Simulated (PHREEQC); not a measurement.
PHREEQC input (ion-association model, wateq4f.dat):

```
SOLUTION_MASTER_SPECIES
  An  An-  0  An  62.0  # stands for a non-complexing anion
SOLUTION_SPECIES
  An- = An-
    -log_k 0
    -gamma 3.0 0
  PO4-3 + 3H+ = H3PO4  # constants of phreeqc.dat
    -log_k 21.721
    -delta_h -10.1 kJ
PHASES
  Fix_H+
    H+ = H+
    -log_k 0
SOLUTION 1
  temp 25
  units mmol/kgw
  pH 7 charge
  P 0.00073
  Na 10.0007
  Cl 0.0002
  Cu(2) 0.0001
  An 10
END
SELECTED_OUTPUT 1
  -reset false
  -pH true
  -pe true
  -ionic_strength true
  -water true
  -totals Cl Cu Na P Cu(1) Cu(2)
  -molalities Hfo_wOH Hfo_wOH2+ Hfo_wO- Hfo_sOH Hfo_sOH2+ Hfo_sO- Hfo_sOCu+ Hfo_wOCu+ Hfo_wH2PO4 Hfo_wHPO4-
    Hfo_wPO4-2
  -saturation_indices Tenorite Atacamite Cu3(PO4)2:3H2O Halite
USER_PUNCH 1
  -headings sigma psi
  10 PUNCH EDL("sigma", "Hfo"), EDL("psi", "Hfo")
PRINT
  -reset false
USE solution 1
SURFACE 1
  Hfo_wOH 3.82022e-05 600 0.017
  Hfo_sOH 9.55056e-07
EQUILIBRIUM_PHASES 1
  Fix_H+ -3 HAn 10
    -force_equality true
  O2(g) -0.68 10
END
# ... the last block is repeated for the other 16 points of pH, with NaOH or the acid as the point needs
```

Selected output (columns that matter, 17 of 17 rows; pH added in front):

```
pH	mu	Cu	Na	P	m_Hfo_wOH	m_Hfo_wOH2+	m_Hfo_wO-	m_Hfo_sOH	si_Tenorite	si_Atacamite	si_Cu3(PO4)2:3H2O	si_Halite	sigma	psi
3	0.011117	9.9997e-08	0.010001	8.5853e-11	4.4e-06	3.3059e-05	1.3416e-08	1.1214e-07	-8.7983	-19.444	-33.852	-10.375	0.31495	0.20197
3.38	0.010473	9.9986e-08	0.010001	5.7431e-11	7.8826e-06	2.9541e-05	4.8185e-08	2.009e-07	-8.034	-18.294	-32.605	-10.373	0.27944	0.19736
3.75	0.010208	9.9934e-08	0.010001	4.8784e-11	1.1884e-05	2.5461e-05	1.2708e-07	3.0288e-07	-7.2924	-17.18	-31.235	-10.372	0.23829	0.18984
4.12	0.010094	9.9697e-08	0.010001	4.9446e-11	1.5907e-05	2.1293e-05	2.7222e-07	4.0531e-07	-6.5526	-16.07	-29.732	-10.371	0.19573	0.18003
4.5	0.010044	9.8592e-08	0.010001	5.7617e-11	1.959e-05	1.7376e-05	5.0595e-07	4.9868e-07	-5.7971	-14.939	-28.089	-10.371	0.15478	0.16813
4.88	0.010022	9.3784e-08	0.010001	7.5029e-11	2.2572e-05	1.407e-05	8.2957e-07	5.7219e-07	-5.0589	-13.842	-26.406	-10.371	0.11896	0.15471
5.25	0.010012	7.7289e-08	0.010001	1.0648e-10	2.475e-05	1.1497e-05	1.2206e-06	6.1843e-07	-4.4033	-12.901	-24.882	-10.371	0.089794	0.14038
5.62	0.010007	4.3486e-08	0.010001	1.6542e-10	2.628e-05	9.5208e-06	1.6618e-06	6.3725e-07	-3.9147	-12.294	-23.79	-10.371	0.066159	0.12488
6	0.010004	1.4138e-08	0.010001	2.8945e-10	2.7302e-05	8.028e-06	2.1271e-06	6.4471e-07	-3.6495	-12.144	-23.309	-10.371	0.047057	0.10776
6.38	0.010003	3.4494e-09	0.010001	5.7995e-10	2.7922e-05	6.9724e-06	2.5615e-06	6.5293e-07	-3.5338	-12.292	-23.209	-10.371	0.032444	0.089477
6.75	0.010002	9.7326e-10	0.010001	1.3505e-09	2.8274e-05	6.2525e-06	2.9291e-06	6.5966e-07	-3.4747	-12.544	-23.216	-10.371	0.021749	0.070711
7.12	0.010001	4.6218e-10	0.010001	3.8563e-09	2.848e-05	5.7415e-06	3.2364e-06	6.6411e-07	-3.4352	-12.835	-23.24	-10.371	0.013724	0.0512
7.5	0.010001	3.7256e-10	0.010001	1.3938e-08	2.8612e-05	5.3526e-06	3.5037e-06	6.6695e-07	-3.4043	-13.153	-23.272	-10.371	0.0074188	0.030642
7.88	0.010001	3.7244e-10	0.010001	5.6425e-08	2.8725e-05	5.0216e-06	3.7642e-06	6.6884e-07	-3.3761	-13.477	-23.344	-10.371	0.0022754	0.0099038
8.25	0.010003	3.9665e-10	0.010003	1.9665e-07	2.8888e-05	4.6625e-06	4.1003e-06	6.7019e-07	-3.3427	-13.78	-23.57	-10.371	-0.0022823	-0.0099325
8.62	0.010006	4.3764e-10	0.010006	4.5157e-07	2.9092e-05	4.232e-06	4.5815e-06	6.7049e-07	-3.2985	-14.062	-24.164	-10.371	-0.0070208	-0.02915
9	0.010014	4.8632e-10	0.010014	6.4527e-07	2.9174e-05	3.818e-06	5.107e-06	6.6905e-07	-3.2522	-14.349	-25.222	-10.37	-0.012942	-0.048912
```

H3PO4, which wateq4f.dat lacks, is added to it with the constant of phreeqc.dat. The database has no phosphate complexes of Cu. The database's constant for dissolved Cu(OH)2 is higher than later reviews accept. The oxide is taken as insoluble; below pH 4 it would dissolve.
